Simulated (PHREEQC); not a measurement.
Consider water at 90 °C with 2.7 mmol/kgw H2S, 0.64 mmol/kgw NaHCO3 and 0.046 mmol/kgw NaAsO2. Closed to the air; pH follows from the charge balance.

Computed with PHREEQC (ion-association model, wateq4f.dat).

Each row changes one thing in this solution. Precipitation was switched off in this run.

```tsv
case	pH	ionic strength (mol/kgw)	H2S (mol/kgw)	HS- (mol/kgw)
as made	5.87	0.000687	0.00212	0.000486
NaAsO2 replaced by NaHS at the same molality	5.88	0.000687	0.00222	0.000527
NaHCO3 replaced by NaBF4 at the same molality	3.52	0.00100	0.00261	2.66e-6
0.00042 mol/kgw Na2CO3 added	6.29	0.00153	0.00162	0.000991
0.0019 mol/kgw NaCl added	5.86	0.00259	0.00212	0.000486
5e-05 mol/kgw RbCl added	5.87	0.000737	0.00212	0.000486
H2S from 0.0027 to 0.0135 mol/kgw	5.19	0.000693	0.0128	0.000613
temperature from 90 to 70 °C	5.89	0.000687	0.00215	0.000461
NaHCO3 from 0.00064 to 0.00096 mol/kgw	6.03	0.00101	0.00195	0.000654
```

Away from 25 °C the constants follow the database's enthalpies or fits; those with neither stay at their 25 °C values. The polysulfide entries of wateq4f.dat were taken out for this run.
